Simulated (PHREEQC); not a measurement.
Part of a PHREEQC output (ion-association model, phreeqc.dat) (species under 1e-09 mol/kgw left out):

```
Initial solution 1.

-----------------------------Solution composition------------------------------

	Elements           Molality       Moles

	Br                5.200e-05   5.200e-05
	Cu(2)             5.500e-05   5.500e-05
	K                 5.200e-05   5.200e-05
	N(5)              9.310e-03   9.310e-03
	Pb                4.600e-03   4.600e-03

----------------------------Description of solution----------------------------

                                       pH  =   5.105      Charge balance
                                       pe  =   4.000
    Specific Conductance (µS/cm,   5°C)  = 656
                        Density (g/cm³)  =   1.00133
                               Volume (L)  =   1.00021
                        Activity of water  =   1.000
                 Ionic strength (mol/kgw)  =   1.329e-02
                       Mass of water (kg)  =   1.000e+00
                 Total alkalinity (eq/kg)  =   3.592e-14
                       Temperature (°C)  =   5.00
                  Electrical balance (eq)  =   4.099e-13
 Percent error, 100*(Cat-|An|)/(Cat+|An|)  =   0.00
                               Iterations  =   7
                                  Total H  = 1.110125e+02
                                  Total O  = 5.553416e+01

----------------------------Distribution of species----------------------------

                                               Log       Log       Log    mole V
   Species          Molality    Activity  Molality  Activity     Gamma  cm³/mol

   H+              8.666e-06   7.856e-06    -5.062    -5.105    -0.043      0.00
   H2O             5.551e+01   9.998e-01     1.744    -0.000     0.000     18.02
Br            5.200e-05
   Br-             4.680e-05   4.159e-05    -4.330    -4.381    -0.051     23.12
   PbBr+           5.203e-06   4.646e-06    -5.284    -5.333    -0.049     (0)
Cu(2)         5.500e-05
   Cu+2            5.494e-05   3.579e-05    -4.260    -4.446    -0.186    -26.40
   CuOH+           5.105e-08   4.555e-08    -7.292    -7.342    -0.050     (0)
   Cu(OH)2         1.207e-08   1.211e-08    -7.918    -7.917     0.001     (0)
K             5.200e-05
   K+              5.200e-05   4.633e-05    -4.284    -4.334    -0.050      8.17
N(5)          9.310e-03
   NO3-            8.955e-03   7.959e-03    -2.048    -2.099    -0.051     26.85
   PbNO3+          3.547e-04   3.168e-04    -3.450    -3.499    -0.049     (0)
Pb            4.600e-03
   Pb+2            4.230e-03   2.691e-03    -2.374    -2.570    -0.196    -15.21
   PbNO3+          3.547e-04   3.168e-04    -3.450    -3.499    -0.049     (0)
   PbOH+           7.476e-06   6.677e-06    -5.126    -5.175    -0.049     (0)
   PbBr+           5.203e-06   4.646e-06    -5.284    -5.333    -0.049     (0)
   Pb2OH+3         1.113e-06   4.022e-07    -5.953    -6.396    -0.442     (0)

------------------------------Saturation indices-------------------------------

  Phase               SI** log IAP   log K(278 K,   1 atm)

  H2(g)           -18.23    -21.27   -3.03  H2
  H2O(g)           -2.06     -0.00    2.06  H2O
  O2(g)           -54.05    -56.77   -2.71  O2
  Pb(OH)2          -1.25      7.64    8.89  Pb(OH)2

**For a gas, SI = log10(fugacity). Fugacity = pressure * phi / 1 atm.
  For ideal gases, phi = 1.
```

Task: What share of the Br does its main species hold, and what mean charge does dissolved Br carry?

Result: Br- holds 90 % of the Br; over all its species the charge per Br is -0.80.

This is a speciation only: nothing precipitates in the calculation. At this temperature some constants are extrapolated from 25 °C, and those without enthalpy data are left unchanged. Rows of some solids may be left out of the saturation table. The pe isn't typed and stays at its default of 4, so the indices of metals, sulfur and redox gases mean little. The printed conductance leaves out ions that have no diffusion coefficient in the database. Solids whose constants lack an enthalpy keep their 25 °C log K in the table.
